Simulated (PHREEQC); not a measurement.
Part of a PHREEQC output (ion-association model, phreeqc.dat) (species under 1e-09 mol/kgw left out):

```
Initial solution 1.

-----------------------------Solution composition------------------------------

	Elements           Molality       Moles

	B                 5.900e-02   5.900e-02
	Cl                5.300e-02   5.300e-02
	Li                5.300e-02   5.300e-02
	Na                1.500e-01   1.500e-01
	S(6)              7.500e-02   7.500e-02

----------------------------Description of solution----------------------------

                                       pH  =   5.422      Charge balance
                                       pe  =   4.000
    Specific Conductance (µS/cm,  25°C)  = 15908
                        Density (g/cm³)  =   1.00921
                               Volume (L)  =   1.00727
                        Activity of water  =   0.994
                 Ionic strength (mol/kgw)  =   2.481e-01
                       Mass of water (kg)  =   1.000e+00
                 Total alkalinity (eq/kg)  =   2.949e-15
                       Temperature (°C)  =  25.00
                  Electrical balance (eq)  =  -3.285e-13
 Percent error, 100*(Cat-|An|)/(Cat+|An|)  =  -0.00
                               Iterations  =   6
                                  Total H  = 1.111894e+02
                                  Total O  = 5.598322e+01

----------------------------Distribution of species----------------------------

                                               Log       Log       Log    mole V
   Species          Molality    Activity  Molality  Activity     Gamma  cm³/mol

   H+              4.793e-06   3.783e-06    -5.319    -5.422    -0.103      0.00
   OH-             3.856e-09   2.658e-09    -8.414    -8.575    -0.162     -3.40
   H2O             5.551e+01   9.936e-01     1.744    -0.003     0.000     18.07
B             5.900e-02
   H3BO3           5.899e-02   6.246e-02    -1.229    -1.204     0.025     39.23
   H2BO3-          1.286e-05   9.499e-06    -4.891    -5.022    -0.132     (0)
Cl            5.300e-02
   Cl-             5.300e-02   3.708e-02    -1.276    -1.431    -0.155     18.50
Li            5.300e-02
   Li+             4.941e-02   3.678e-02    -1.306    -1.434    -0.128     -0.98
   LiSO4-          3.590e-03   2.602e-03    -2.445    -2.585    -0.140     (0)
Na            1.500e-01
   Na+             1.387e-01   1.023e-01    -0.858    -0.990    -0.132     -0.87
   NaSO4-          1.134e-02   8.312e-03    -1.945    -2.080    -0.135     18.04
S(6)          7.500e-02
   SO4-2           6.006e-02   1.621e-02    -1.221    -1.790    -0.569     16.27
   NaSO4-          1.134e-02   8.312e-03    -1.945    -2.080    -0.135     18.04
   LiSO4-          3.590e-03   2.602e-03    -2.445    -2.585    -0.140     (0)
   HSO4-           8.073e-06   5.962e-06    -5.093    -5.225    -0.132     40.70

------------------------------Saturation indices-------------------------------

  Phase               SI** log IAP   log K(298 K,   1 atm)

  H2(g)           -18.89    -21.99   -3.10  H2
  H2O(g)           -1.51     -0.00    1.50  H2O
  Halite           -3.99     -2.42    1.57  NaCl
  O2(g)           -45.50    -48.40   -2.89  O2

**For a gas, SI = log10(fugacity). Fugacity = pressure * phi / 1 atm.
  For ideal gases, phi = 1.
```

What share of the S does its main species hold, and what mean charge does dissolved S carry?

SO4-2 holds 80 % of the S; over all its species the charge per S is -1.80.

No solid was allowed to form. Rows of some solids may be left out of the saturation table. The pe isn't typed and stays at its default of 4, so the indices of metals, sulfur and redox gases mean little.
